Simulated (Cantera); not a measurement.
An isothermal, constant-pressure homogeneous reactor starts with CH₄ : H₂O = 1 : 3.6 (molar parts), at 1675 K and 1.00 bar. Integrator tolerance rtol = 1e-08.

Cantera simulation using GRI-Mech 3.0 (53 species, 325 reactions); the numbers are that mechanism's predictions, not measurements.

**Question.** What does this change do: temperature 1675 to 1525 K?

**Answer.** 
| quantity | before | after |
|---|---|---|
| x(CH₄) at 3.00 s | 0.00299 (gas-phase equilibrium 2.49e-8) | 0.0350 (gas-phase equilibrium 1.22e-7) |
| x(H₂O) at 3.00 s | 0.372 (gas-phase equilibrium 0.366) | 0.513 (gas-phase equilibrium 0.361) |
| x(HCO) at 3.00 s | 8.35e-9 (gas-phase equilibrium 8.62e-9) | 1.12e-9 (gas-phase equilibrium 2.89e-9) |
| x(CH₂CO) at 3.00 s | 3.10e-7 (gas-phase equilibrium <1e-12) | 1.51e-5 (gas-phase equilibrium <1e-12) |
| x(H₂O₂) at 3.00 s | 2.30e-12 (gas-phase equilibrium 2.22e-12) | <1e-12 (gas-phase equilibrium <1e-12) |

**Question.** What does this change do: H2O 3.6 to 0.66 parts?

**Answer.** 
| quantity | before | after |
|---|---|---|
| x(CH₄) at 3.00 s | 0.00299 (gas-phase equilibrium 2.49e-8) | 0.0244 (gas-phase equilibrium 0.0199) |
| x(H₂O) at 3.00 s | 0.372 (gas-phase equilibrium 0.366) | 0.0330 (gas-phase equilibrium 2.66e-6) |
| x(HCO) at 3.00 s | 8.35e-9 (gas-phase equilibrium 8.62e-9) | 1.47e-8 (gas-phase equilibrium 1.75e-8) |
| x(CH₂CO) at 3.00 s | 3.10e-7 (gas-phase equilibrium <1e-12) | 3.05e-6 (gas-phase equilibrium 3.63e-7) |
| x(H₂O₂) at 3.00 s | 2.30e-12 (gas-phase equilibrium 2.22e-12) | <1e-12 (gas-phase equilibrium <1e-12) |
GRI-Mech 3.0 stops at C3 and has no aromatics, soot or wall deposition, so with more carbon than oxygen in the feed, carbon stays in small species such as C2H2 where larger ones or solid carbon would form.
